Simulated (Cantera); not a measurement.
A Cantera script and its output.

```python
import numpy as np
import cantera as ct

gas = ct.Solution("gri30.yaml")
gas.TPX = 1775, 100000, {'C3H8': 1, 'O2': 13.2, 'N2': 49.5}
reactor = ct.IdealGasReactor(gas, energy="on", clone=False)
net = ct.ReactorNet([reactor])
net.rtol, net.atol = 1e-08, 1e-16
show = ['C3H8', 'O2', 'N2O', 'CH2O', 'CH4', 'H2O2']
times = np.geomspace(2e-06, 2, 15)

steps = ct.SolutionArray(gas, extra=["t"])
rows = []
print(f"{'t/s':>10s}{'T/K':>9s}{'P/Pa':>11s}" + "".join(f"{s:>11s}" for s in show))
for t in times:
    while net.time < t:
        t_next = net.step()
        steps.append(gas.state, t=t_next)
    rows.append([np.interp(t, steps.t, y) for y in (steps.T, steps.P, *steps(*show).X.T)])
    print(f"{t:10.3e}{rows[-1][0]:9.1f}{rows[-1][1]:11.4g}" + "".join(f"{x:11.3e}" for x in rows[-1][2:]))
rate = np.gradient(steps.T, steps.t)
print("integrator steps:", len(steps.t))
if steps.T.max() > steps.T[0] + 200:
    print(f"time of steepest temperature rise: {steps.t[rate.argmax()]:.4e} s")
gas.TPX = 1775, 100000, {'C3H8': 1, 'O2': 13.2, 'N2': 49.5}
gas.equilibrate("UV")
print(f"equilibrium (UV): T = {gas.T:.1f} K  " + "  ".join(f"{s} {gas[s].X[0]:.3e}" for s in show))
```

Output:

```
       t/s      T/K       P/Pa       C3H8         O2        N2O       CH2O        CH4       H2O2
 2.000e-06   1757.3  9.928e+04  1.347e-02  2.061e-01  7.575e-10  1.159e-04  2.142e-05  1.762e-06
 5.365e-06   1755.5  9.991e+04  8.272e-03  2.014e-01  4.252e-09  1.256e-03  2.523e-04  4.625e-06
 1.439e-05   2220.8  1.314e+05  2.480e-12  1.391e-01  1.458e-07  6.043e-05  3.386e-05  2.244e-07
 3.861e-05   2326.4  1.371e+05  6.460e-46  1.199e-01  5.545e-07  1.459e-11  3.115e-17  1.270e-07
 1.036e-04   2475.6  1.446e+05  1.275e-50  1.206e-01  7.574e-07  8.962e-12  9.942e-19  1.155e-07
 2.779e-04   2602.6  1.509e+05  2.752e-51  1.219e-01  1.092e-06  5.556e-12  9.214e-19  1.785e-07
 7.455e-04   2621.0  1.517e+05  2.101e-51  1.212e-01  1.162e-06  5.008e-12  9.028e-19  2.057e-07
 2.000e-03   2613.3  1.512e+05  1.775e-51  1.190e-01  1.176e-06  4.776e-12  8.460e-19  2.015e-07
 5.365e-03   2601.6  1.505e+05  1.367e-51  1.158e-01  1.230e-06  4.442e-12  7.646e-19  1.950e-07
 1.439e-02   2594.4    1.5e+05  1.160e-51  1.138e-01  1.280e-06  4.246e-12  7.174e-19  1.910e-07
 3.861e-02   2593.7  1.499e+05  1.142e-51  1.137e-01  1.285e-06  4.227e-12  7.130e-19  1.907e-07
 1.036e-01   2593.7  1.499e+05  1.142e-51  1.136e-01  1.285e-06  4.227e-12  7.130e-19  1.907e-07
 2.779e-01   2593.7  1.499e+05  1.142e-51  1.136e-01  1.285e-06  4.227e-12  7.130e-19  1.907e-07
 7.455e-01   2593.7  1.499e+05  1.142e-51  1.136e-01  1.285e-06  4.227e-12  7.130e-19  1.907e-07
 2.000e+00   2593.7  1.499e+05  1.142e-51  1.136e-01  1.285e-06  4.227e-12  7.130e-19  1.907e-07
integrator steps: 1541
time of steepest temperature rise: 1.2650e-05 s
equilibrium (UV): T = 2593.7 K  C3H8 2.590e-51  O2 1.136e-01  N2O 1.285e-06  CH2O 4.227e-12  CH4 1.070e-18  H2O2 1.907e-07
```

Model: GRI-Mech 3.0 (53 species, 325 reactions), integrated in Cantera. GRI-Mech 3.0 was tuned for natural gas; its chemistry of propane as a main component is partial and can be far from experiment.
